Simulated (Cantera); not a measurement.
Reactions in the system H-O-V

Cantera with NASA thermochemical tables; ideal gases at 1 bar, condensed phases pure. Values are per mole of reaction as written; species without (g) are pure solids or liquids, kept so even where they would boil at 1 bar. VO: taken at fixed stoichiometry.

2 V₂O₃ + H₂(g) → 4 VO + H₂O₂(g)

```json
[
 {"T (K)": "300", "ΔH° (kJ)": "574.1", "ΔS° (J/K)": "63.7", "ΔG° (kJ)": "555.0", "log10 K": "-96.63", "condensed phases": "V₂O₃(s), VO(s)"},
 {"T (K)": "1598", "ΔH° (kJ)": "566.6", "ΔS° (J/K)": "47.2", "ΔG° (kJ)": "491.1", "log10 K": "-16.05", "condensed phases": "V₂O₃(s), VO(s)"},
 {"T (K)": "1798", "ΔH° (kJ)": "567.6", "ΔS° (J/K)": "47.8", "ΔG° (kJ)": "481.6", "log10 K": "-13.99", "condensed phases": "V₂O₃(s), VO(s)"},
 {"T (K)": "1998", "ΔH° (kJ)": "568.4", "ΔS° (J/K)": "48.2", "ΔG° (kJ)": "472.0", "log10 K": "-12.34", "condensed phases": "V₂O₃(s), VO(s)"},
 {"T (K)": "2198", "ΔH° (kJ)": "778.6", "ΔS° (J/K)": "150.3", "ΔG° (kJ)": "448.4", "log10 K": "-10.65", "condensed phases": "V₂O₃(s), VO(l)"},
 {"T (K)": "2398", "ΔH° (kJ)": "533.7", "ΔS° (J/K)": "45.5", "ΔG° (kJ)": "424.7", "log10 K": "-9.25", "condensed phases": "V₂O₃(l), VO(l)"},
 {"T (K)": "2598", "ΔH° (kJ)": "529.4", "ΔS° (J/K)": "43.8", "ΔG° (kJ)": "415.7", "log10 K": "-8.36", "condensed phases": "V₂O₃(l), VO(l)"}
]
```
